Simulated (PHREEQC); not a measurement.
PHREEQC input (ion-association model, phreeqc.dat):

```
SOLUTION 1
  temp 73
  units mmol/kgw
  pH 7 charge
  Br 20
  S(6) 0.06
  Cu(2) 1.06
  Cl 2
END
```

Output (species under 1e-12 mol/kgw left out):

```
Initial solution 1.

-----------------------------Solution composition------------------------------

	Elements           Molality       Moles

	Br                2.000e-02   2.000e-02
	Cl                2.000e-03   2.000e-03
	Cu(2)             1.060e-03   1.060e-03
	S(6)              6.000e-05   6.000e-05

----------------------------Description of solution----------------------------

                                       pH  =   1.758      Charge balance
                                       pe  =   4.000
    Specific Conductance (µS/cm,  73°C)  = 17969
                        Density (g/cm³)  =   0.97726
                               Volume (L)  =   1.02508
                        Activity of water  =   0.999
                 Ionic strength (mol/kgw)  =   2.310e-02
                       Mass of water (kg)  =   1.000e+00
                 Total alkalinity (eq/kg)  =  -2.000e-02
                       Temperature (°C)  =  73.00
                  Electrical balance (eq)  =  -4.815e-15
 Percent error, 100*(Cat-|An|)/(Cat+|An|)  =  -0.00
                               Iterations  =   9
                                  Total H  = 1.110324e+02
                                  Total O  = 5.550646e+01

----------------------------Distribution of species----------------------------

                                               Log       Log       Log    mole V
   Species          Molality    Activity  Molality  Activity     Gamma  cm³/mol

   H+              1.995e-02   1.744e-02    -1.700    -1.758    -0.058      0.00
   OH-             1.264e-11   1.070e-11   -10.898   -10.971    -0.072     -4.15
   H2O             5.551e+01   9.993e-01     1.744    -0.000     0.000     18.46
Br            2.000e-02
   Br-             2.000e-02   1.687e-02    -1.699    -1.773    -0.074     25.04
Cl            2.000e-03
   Cl-             1.977e-03   1.677e-03    -2.704    -2.776    -0.072     17.83
   CuCl+           2.283e-05   1.939e-05    -4.641    -4.712    -0.071     -6.52
   CuCl2           2.716e-08   2.730e-08    -7.566    -7.564     0.002     63.97
Cu(2)         1.060e-03
   Cu+2            1.036e-03   5.676e-04    -2.985    -3.246    -0.261    -27.47
   CuCl+           2.283e-05   1.939e-05    -4.641    -4.712    -0.071     -6.52
   CuSO4           1.054e-06   1.060e-06    -5.977    -5.975     0.002     16.63
   CuCl2           2.716e-08   2.730e-08    -7.566    -7.564     0.002     63.97
   CuOH+           3.829e-10   3.252e-10    -9.417    -9.488    -0.071     (0)
   Cu2(OH)2+2      5.359e-12   2.806e-12   -11.271   -11.552    -0.281     (0)
S(6)          6.000e-05
   HSO4-           4.606e-05   3.918e-05    -4.337    -4.407    -0.070     41.53
   SO4-2           1.289e-05   6.874e-06    -4.890    -5.163    -0.273     16.17
   CuSO4           1.054e-06   1.060e-06    -5.977    -5.975     0.002     16.63

------------------------------Saturation indices-------------------------------

  Phase               SI** log IAP   log K(346 K,   1 atm)

  H2(g)           -11.71    -14.85   -3.13  H2
  H2O(g)           -0.46     -0.00    0.46  H2O
  O2(g)           -46.25    -49.35   -3.09  O2

**For a gas, SI = log10(fugacity). Fugacity = pressure * phi / 1 atm.
  For ideal gases, phi = 1.
```

This is a speciation only: nothing precipitates in the calculation. Away from 25 °C the constants follow the database's enthalpies or fits; those with neither stay at their 25 °C values. Rows of some solids may be left out of the saturation table. The pe isn't typed and stays at its default of 4, so the indices of metals, sulfur and redox gases mean little. Solids whose constants lack an enthalpy keep their 25 °C log K in the table.
